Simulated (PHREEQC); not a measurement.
0.23 mol of Quartz (SiO2) reacts with 1 kg of water holding 0.00013 mol CO2 at 10 °C by the database's rate law, with 0.45 m² per mol, salt factor 1. Oxygen alone is held at its pressure in air (log pO2 = -0.68). CO2 from the air is kept out. Nothing may precipitate in this run.

Base run: PHREEQC, ion-association model, phreeqc.dat. Each further column changes one thing. The table gives dissolved Si (mol/kgw).

```csv
time (s),base,surface area ten times larger,temperature from 10 to 25 °C
437500,1.34e-10,1.34e-9,9.20e-10
1310000,4.03e-10,4.03e-9,2.76e-9
1750000,5.38e-10,5.38e-9,3.68e-9
2620000,8.07e-10,8.07e-9,5.52e-9
3500000,1.08e-9,1.08e-8,7.36e-9
3940000,1.21e-9,1.21e-8,8.28e-9
4810000,1.48e-9,1.48e-8,1.01e-8
5690000,1.75e-9,1.75e-8,1.20e-8
6120000,1.88e-9,1.88e-8,1.29e-8
7000000,2.15e-9,2.15e-8,1.47e-8
```

Away from 25 °C the constants follow the database's enthalpies or fits; those with neither stay at their 25 °C values.
